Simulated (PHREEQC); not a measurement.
PHREEQC input (ion-association model, wateq4f.dat):

```
SOLUTION_SPECIES
  PO4-3 + 3H+ = H3PO4  # constants of phreeqc.dat
    -log_k 21.721
    -delta_h -10.1 kJ
SOLUTION 1
  temp 25
  units mmol/kgw
  pH 7 charge
  P 6.2
  K 6.2
  Cl 8.5
  Si 0.87
END
```

Output (species under 1e-08 mol/kgw left out):

```
Initial solution 1.

-----------------------------Solution composition------------------------------

	Elements           Molality       Moles

	Cl                8.500e-03   8.500e-03
	K                 6.200e-03   6.200e-03
	P                 6.200e-03   6.200e-03
	Si                8.700e-04   8.700e-04

----------------------------Description of solution----------------------------

                                       pH  =   2.269      Charge balance
                                       pe  =   4.000
                        Activity of water  =   1.000
                 Ionic strength (mol/kgw)  =   1.213e-02
                       Mass of water (kg)  =   1.000e+00
                 Total alkalinity (eq/kg)  =  -8.500e-03
                       Temperature (°C)  =  25.00
                  Electrical balance (eq)  =   1.986e-17
 Percent error, 100*(Cat-|An|)/(Cat+|An|)  =   0.00
                               Iterations  =  10
                                  Total H  = 1.110368e+02
                                  Total O  = 5.553450e+01

----------------------------Distribution of species----------------------------

                                               Log       Log       Log    mole V
   Species          Molality    Activity  Molality  Activity     Gamma  cm³/mol

   H+              5.929e-03   5.378e-03    -2.227    -2.269    -0.042      0.00
   H2O             5.551e+01   9.995e-01     1.744    -0.000     0.000     18.07
Cl            8.500e-03
   Cl-             8.500e-03   7.581e-03    -2.071    -2.120    -0.050     (0)
K             6.200e-03
   K+              6.200e-03   5.530e-03    -2.208    -2.257    -0.050     (0)
P             6.200e-03
   H2PO4-          3.629e-03   3.257e-03    -2.440    -2.487    -0.047     (0)
   H3PO4           2.571e-03   2.578e-03    -2.590    -2.589     0.001     (0)
   HPO4-2          5.827e-08   3.760e-08    -7.235    -7.425    -0.190     (0)
Si            8.700e-04
   H4SiO4          8.700e-04   8.724e-04    -3.060    -3.059     0.001     (0)

------------------------------Saturation indices-------------------------------

  Phase               SI** log IAP   log K(298 K,   1 atm)

  Chalcedony        0.49     -3.06   -3.55  SiO2
  Cristobalite      0.53     -3.06   -3.59  SiO2
  H2(g)           -12.54    -15.69   -3.15  H2
  H2O(g)           -1.51     -0.00    1.51  H2O
  O2(g)           -58.11    -61.00   -2.89  O2
  Quartz            0.92     -3.06   -3.98  SiO2
  Silicagel        -0.04     -3.06   -3.02  SiO2
  SiO2(a)          -0.35     -3.06   -2.71  SiO2

**For a gas, SI = log10(fugacity). Fugacity = pressure * phi / 1 atm.
  For ideal gases, phi = 1.
```

Precipitation was switched off in this run. Examples of supersaturated solids here: Quartz (slow to form), Chalcedony (slow to form). Others may be too. Complexes and solids missing from the database can't appear. H3PO4, which wateq4f.dat lacks, is added to it with the constant of phreeqc.dat. Rows of some solids may be left out of the saturation table. The pe isn't typed and stays at its default of 4, so the indices of metals, sulfur and redox gases mean little.
